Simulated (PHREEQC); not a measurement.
**Brackish or sea water: speciation**

Model water analysis in mmol/kgw, 75 °C, pH 6.56, pe 11.7:

```json
[
 {"constituent": "Na", "mmol/kgw": "454"},
 {"constituent": "K", "mmol/kgw": "15.2"},
 {"constituent": "Ca", "mmol/kgw": "44.8"},
 {"constituent": "Mg", "mmol/kgw": "35.5"},
 {"constituent": "Cl", "mmol/kgw": "465"},
 {"constituent": "S(6)", "mmol/kgw": "74.2"},
 {"constituent": "Alkalinity (meq/kgw)", "mmol/kgw": "2.97"},
 {"constituent": "Pb", "mmol/kgw": "0.0692"}
]
```

Valence states are taken as typed.

Equilibrium calculation in PHREEQC: ion-association model, wateq4f.dat.

### Question
Give the saturation index SI = log(IAP/K) of Mirabilite (Na2SO4:10H2O), Litharge (PbO), Cotunnite (PbCl2), before anything precipitates. Which could form?

### Answer
Mirabilite -5.00; Litharge -3.94; Cotunnite -2.92. All of them are undersaturated. (pH 6.56.)

At this temperature some constants are extrapolated from 25 °C, and those without enthalpy data are left unchanged.

A positive SI says that a solid can form, not how fast.
